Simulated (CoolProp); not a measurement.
The fluid at 293.15 K and 0.0661 MPa expands adiabatically to 0.0103 MPa with isentropic efficiency 0.85. The same conditions are run with several fluids, on thermodynamics alone (safety and materials aside).

Values from CoolProp's reference Helmholtz-energy equation of state of each fluid (CF3OCH3 (HFE-143m): Akasaka 2012; CF4 (R14): Platzer 1990; dry air: Lemmon 2000; C2F6 (R116): Lemmon 2006; isobutene: Lemmon 2005). The equations of Platzer and Polt are older, rougher fits. Blends and air are pseudo-pure fits.

Task: Rank CF3OCH3 (HFE-143m), CF4 (R14), dry air, C2F6 (R116), isobutene by work (kJ/kg), highest first.

Result: dry air (103), isobutene (61.9), CF4 (R14) (38.3), CF3OCH3 (HFE-143m) (34.9), C2F6 (R116) (25.8)

```json
[
 {"fluid": "CF3OCH3 (HFE-143m)", "final temperature (K)": "251.4", "final density (kg/m³)": "0.495"},
 {"fluid": "CF4 (R14)", "final temperature (K)": "233.0", "final density (kg/m³)": "0.468"},
 {"fluid": "dry air", "final temperature (K)": "190.3", "final density (kg/m³)": "0.189"},
 {"fluid": "C2F6 (R116)", "final temperature (K)": "257.6", "final density (kg/m³)": "0.665"},
 {"fluid": "isobutene", "final temperature (K)": "249.8", "final density (kg/m³)": "0.280"}
]
```
